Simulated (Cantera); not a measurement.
Adiabatic ignition

An adiabatic, constant-pressure homogeneous reactor starts with CH₄ : C₂H₆ : C₃H₈ : O₂ : N₂ : CO₂ = 1 : 0.12 : 0.11 : 2.48 : 9.31 : 2.5 (molar parts), at 1275 K and 3750 Torr.

Cantera simulation using GRI-Mech 3.0 (53 species, 325 reactions); the numbers are that mechanism's predictions, not measurements.

```json
[
 {"t (s)": "4.00e-6", "T (K)": "1275", "x CH₄": "0.0644", "x C₂H₆": "0.00773", "x C₃H₈": "0.00709", "x N₂O": "<1e-12", "x H₂O₂": "1.23e-8", "x CH₂CO": "2.16e-12"},
 {"t (s)": "1.16e-5", "T (K)": "1275", "x CH₄": "0.0644", "x C₂H₆": "0.00773", "x C₃H₈": "0.00708", "x N₂O": "2.34e-12", "x H₂O₂": "1.16e-7", "x CH₂CO": "6.05e-11"},
 {"t (s)": "3.38e-5", "T (K)": "1275", "x CH₄": "0.0644", "x C₂H₆": "0.00772", "x C₃H₈": "0.00707", "x N₂O": "2.10e-11", "x H₂O₂": "8.60e-7", "x CH₂CO": "2.44e-9"},
 {"t (s)": "9.82e-5", "T (K)": "1275", "x CH₄": "0.0643", "x C₂H₆": "0.00767", "x C₃H₈": "0.00698", "x N₂O": "1.60e-10", "x H₂O₂": "3.63e-6", "x CH₂CO": "1.66e-7"},
 {"t (s)": "0.000285", "T (K)": "1279", "x CH₄": "0.0637", "x C₂H₆": "0.00739", "x C₃H₈": "0.00651", "x N₂O": "8.64e-10", "x H₂O₂": "8.64e-6", "x CH₂CO": "6.18e-6"},
 {"t (s)": "0.000830", "T (K)": "2477", "x CH₄": "<1e-12", "x C₂H₆": "<1e-12", "x C₃H₈": "<1e-12", "x N₂O": "2.85e-7", "x H₂O₂": "2.24e-7", "x CH₂CO": "<1e-12"},
 {"t (s)": "0.00241", "T (K)": "2521", "x CH₄": "<1e-12", "x C₂H₆": "<1e-12", "x C₃H₈": "<1e-12", "x N₂O": "2.38e-7", "x H₂O₂": "1.51e-7", "x CH₂CO": "<1e-12"},
 {"t (s)": "0.00701", "T (K)": "2516", "x CH₄": "<1e-12", "x C₂H₆": "<1e-12", "x C₃H₈": "<1e-12", "x N₂O": "2.44e-7", "x H₂O₂": "1.44e-7", "x CH₂CO": "<1e-12"},
 {"t (s)": "0.0204", "T (K)": "2514", "x CH₄": "<1e-12", "x C₂H₆": "<1e-12", "x C₃H₈": "<1e-12", "x N₂O": "2.51e-7", "x H₂O₂": "1.41e-7", "x CH₂CO": "<1e-12"},
 {"t (s)": "0.0592", "T (K)": "2514", "x CH₄": "<1e-12", "x C₂H₆": "<1e-12", "x C₃H₈": "<1e-12", "x N₂O": "2.51e-7", "x H₂O₂": "1.41e-7", "x CH₂CO": "<1e-12"},
 {"t (s)": "0.172", "T (K)": "2514", "x CH₄": "<1e-12", "x C₂H₆": "<1e-12", "x C₃H₈": "<1e-12", "x N₂O": "2.51e-7", "x H₂O₂": "1.41e-7", "x CH₂CO": "<1e-12"},
 {"t (s)": "0.500", "T (K)": "2514", "x CH₄": "<1e-12", "x C₂H₆": "<1e-12", "x C₃H₈": "<1e-12", "x N₂O": "2.51e-7", "x H₂O₂": "1.41e-7", "x CH₂CO": "<1e-12"}
]
```
x: mole fraction; the columns are a selection and need not sum to one.

```
Quantity                                                          Result
---------------------------------  -------------------------------------
time of steepest temperature rise                               0.751 ms
temperature at 0.500 s                                            2514 K
equilibrium temperature                                           2514 K
x(CH₄) at 0.500 s                  <1e-12 (gas-phase equilibrium <1e-12)
x(C₂H₆) at 0.500 s                 <1e-12 (gas-phase equilibrium <1e-12)
x(C₃H₈) at 0.500 s                 <1e-12 (gas-phase equilibrium <1e-12)
```
